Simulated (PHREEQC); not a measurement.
Consider water at 25 °C with 0.016 mol KCl, 0.17 mol SrCl2, 5.5e-06 mol H4SiO4 and 0.21 mol HCl per kg of water. Closed to the air; pH follows from the charge balance.

All values are PHREEQC results (ion-association model, phreeqc.dat), not measurements.

**Question.** Give the saturation index SI = log(IAP/K) of Quartz (SiO2), Sylvite (KCl), Chalcedony (SiO2), SiO2(a) (SiO2), before anything precipitates. Which could form?

**Answer.** Quartz -1.19; Sylvite -3.36; Chalcedony -1.62; SiO2(a) -2.46. All of them are undersaturated. (pH 0.80.)

The ionic strength is past about 0.7 mol/kgw, beyond the range of this activity model, so the values are rough.
